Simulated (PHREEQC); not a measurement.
PHREEQC input (Pitzer model, pitzer.dat):

```
SOLUTION 1
  temp 25
  units mol/kgw
  pH 7 charge
  Cl 3.4
  S(6) 0.093
  Mg 0.093
  Na 1.7
END
```

Output:

```
Initial solution 1.

-----------------------------Solution composition------------------------------

	Elements           Molality       Moles

	Cl                3.400e+00   3.400e+00
	Mg                9.300e-02   9.300e-02
	Na                1.700e+00   1.700e+00
	S(6)              9.300e-02   9.300e-02

----------------------------Description of solution----------------------------

                                       pH  =  -0.703      Charge balance
                                       pe  =   4.000
    Specific Conductance (µS/cm,  25°C)  = 391676
                        Density (g/cm³)  =   1.09292
                               Volume (L)  =   1.07284
                        Activity of water  =   0.853
                 Ionic strength (mol/kgw)  =   3.619e+00
                       Mass of water (kg)  =   1.000e+00
                 Total alkalinity (eq/kg)  =  -1.700e+00
                       Temperature (°C)  =  25.00
                  Electrical balance (eq)  =   8.348e-13
 Percent error, 100*(Cat-|An|)/(Cat+|An|)  =   0.00
                               Iterations  =  25
                         Gamma iterations  =   6
                      Osmotic coefficient  =   1.27349
                         Density of water  =   0.99704
                                  Total H  = 1.127124e+02
                                  Total O  = 5.587822e+01

----------------------------Distribution of species----------------------------

                                                    MacInnes  MacInnes
                                MacInnes       Log       Log       Log    mole V
   Species          Molality    Activity  Molality  Activity     Gamma  cm³/mol

   H+              1.623e+00   5.045e+00     0.210     0.703     0.492      0.00
   OH-             9.149e-15   1.712e-15   -14.039   -14.766    -0.728      1.60
   H2O             5.551e+01   8.534e-01     1.744    -0.069     0.000     18.07
Cl            3.400e+00
   Cl-             3.400e+00   1.951e+00     0.531     0.290    -0.241     19.68
Mg            9.300e-02
   Mg+2            9.300e-02   1.888e-01    -1.032    -0.724     0.307    -18.84
   MgOH+           3.942e-14   4.957e-14   -13.404   -13.305     0.100     (0)
Na            1.700e+00
   Na+             1.700e+00   2.515e+00     0.230     0.401     0.170      0.66
S(6)          9.300e-02
   HSO4-           7.651e-02   4.994e-02    -1.116    -1.302    -0.185     41.73
   SO4-2           1.649e-02   1.039e-04    -1.783    -3.983    -2.201     23.67

------------------------------Saturation indices-------------------------------

  Phase               SI** log IAP   log K(298 K,   1 atm)

  Bischofite       -5.15     -0.56    4.59  MgCl2:6H2O
  Brucite         -19.38    -30.26  -10.88  Mg(OH)2
  Epsomite         -3.34     -5.19   -1.85  MgSO4:7H2O
  H2O(g)           -1.57     -0.07    1.50  H2O
  Halite           -0.89      0.69    1.58  NaCl
  Hexahydrite      -3.55     -5.12   -1.57  MgSO4:6H2O
  Kieserite        -4.51     -4.78   -0.27  MgSO4:H2O
  Leonhardite      -4.10     -4.98   -0.89  MgSO4:4H2O
  MgCl2_2H2O      -14.84     -0.28   14.56  MgCl2:2H2O
  MgCl2_4H2O       -7.40     -0.42    6.98  MgCl2:4H2O
  Mirabilite       -2.63     -3.87   -1.24  Na2SO4:10H2O
  Pentahydrite     -3.77     -5.05   -1.28  MgSO4:5H2O
  Thenardite       -2.88     -3.18   -0.30  Na2SO4

**For a gas, SI = log10(fugacity). Fugacity = pressure * phi / 1 atm.
  For ideal gases, phi = 1.
```

Precipitation was switched off in this run. Complexes and solids missing from the database can't appear. In brines, pH and single-ion activities rest on the MacInnes convention. Rows of some solids may be left out of the saturation table. The pe isn't typed and stays at its default of 4, so the indices of metals, sulfur and redox gases mean little.
